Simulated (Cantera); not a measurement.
Input (Python, Cantera) and output of one run.

```python
import numpy as np
import cantera as ct

gas_names = """
    O2 H2O
""".split()
cond_names = """
    Cu(L) Cu2O(L)
""".split()


# ... load() reads the species with a 1 bar reference pressure and builds the phases ...
species = {s.name: s for s in load("nasa_gas.yaml", gas_names) + load("nasa_condensed.yaml", cond_names)}
T = 1675
g = {n: (s.thermo.h(T) - T * s.thermo.s(T)) / (ct.gas_constant * T * np.log(10)) for n, s in species.items()}
valid = cond_names  # the entries whose range holds T


def stable(la, lb):
    # potentials (over RT ln 10) of the two non-metals from log10 p(O2) and log10 p(H2O) in bar
    mu = {}
    mu["O"] = (g["O2"] + la) / 2
    mu["H"] = (g["H2O"] + lb - 1 * mu["O"]) / 2
    cost = {}
    for n in valid:
        c = species[n].composition
        cost[n] = (g[n] - sum(c.get(e, 0) * m for e, m in mu.items())) / c["Cu"]
    return min(cost, key=cost.get)


results = []
for lb in [1, -0.1, -1.2, -2.2, -3.3, -4.4, -5.5, -6.6, -7.7, -8.8, -9.8, -10.9, -12]:
    row = [stable(la, lb) for la in [-15, -14, -13, -12, -11, -10, -9, -8, -7, -6, -5, -4, -3, -2, -1, 0, 1]]
    results.append(row)
    print(f"{lb:6.1f}  " + " ".join(f"{valid.index(n):x}" for n in row))
print("key: " + ", ".join(f"{i:x} {n}" for i, n in enumerate(valid)))
```

Result:

```
   1.0  0 0 0 0 0 0 0 0 0 0 0 0 1 1 1 1 1
  -0.1  0 0 0 0 0 0 0 0 0 0 0 0 1 1 1 1 1
  -1.2  0 0 0 0 0 0 0 0 0 0 0 0 1 1 1 1 1
  -2.2  0 0 0 0 0 0 0 0 0 0 0 0 1 1 1 1 1
  -3.3  0 0 0 0 0 0 0 0 0 0 0 0 1 1 1 1 1
  -4.4  0 0 0 0 0 0 0 0 0 0 0 0 1 1 1 1 1
  -5.5  0 0 0 0 0 0 0 0 0 0 0 0 1 1 1 1 1
  -6.6  0 0 0 0 0 0 0 0 0 0 0 0 1 1 1 1 1
  -7.7  0 0 0 0 0 0 0 0 0 0 0 0 1 1 1 1 1
  -8.8  0 0 0 0 0 0 0 0 0 0 0 0 1 1 1 1 1
  -9.8  0 0 0 0 0 0 0 0 0 0 0 0 1 1 1 1 1
 -10.9  0 0 0 0 0 0 0 0 0 0 0 0 1 1 1 1 1
 -12.0  0 0 0 0 0 0 0 0 0 0 0 0 1 1 1 1 1
key: 0 Cu(L), 1 Cu2O(L)
```

Cantera with NASA thermochemical tables; ideal gases at 1 bar, condensed phases pure. Part of the grid cannot be reached: there another gas would pass 10 bar, or a non-metal would condense.
